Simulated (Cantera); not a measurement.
**Silicon carbide growth: SiH₂Cl₂ + C₂H₄ + H₂**

A closed system holds: 1 mol SiH₂Cl₂, a varied amount of C₂H₄, 1.6 mol H₂, equilibrated at 1330 Pa.

Cantera equilibrium calculation (NASA polynomials, part measured and part estimated; ideal gas, pure solids and liquids). Candidate condensed phases: C, C₆H₆, C₇H₈, C₈H₁₈, Si, SiC; 109 gas species. Mutual solubility and eutectic melting of coexisting phases are not modelled. The tables' values for SiCl₃ are old estimates. Equilibrium is a limit: real reactors are often held back by kinetics, nucleation or transport.

Question: Map the stable condensed phases over T = 1075, 1150, 1225, 1300, 1375, 1450, 1525, 1600, 1675, 1750, 1825, 1900, 1975 °C and n(C₂H₄) in mol = 0.16, 0.31, 0.45, 0.6, 0.75, 0.89, 1, 1.2, 1.3.

Answer: 
```
T in °C \ n(C₂H₄) in mol
         0.16 0.31 0.45  0.6 0.75 0.89    1  1.2  1.3
   1975     A    A    B    B    B    B    B    B    B
   1900     A    A    B    B    B    B    B    B    B
   1825     C    A    B    B    B    B    B    B    B
   1750     C    A    B    B    B    B    B    B    B
   1675     C    A    B    B    B    B    B    B    B
   1600     C    A    B    B    B    B    B    B    B
   1525     C    A    A    B    B    B    B    B    B
   1450     C    A    A    B    B    B    B    B    B
   1375     C    A    A    B    B    B    B    B    B
   1300     C    A    A    B    B    B    B    B    B
   1225     C    A    A    B    B    B    B    B    B
   1150     C    A    A    B    B    B    B    B    B
   1075     C    A    A    B    B    B    B    B    B
```
A: SiC; B: C + SiC; C: Si + SiC.
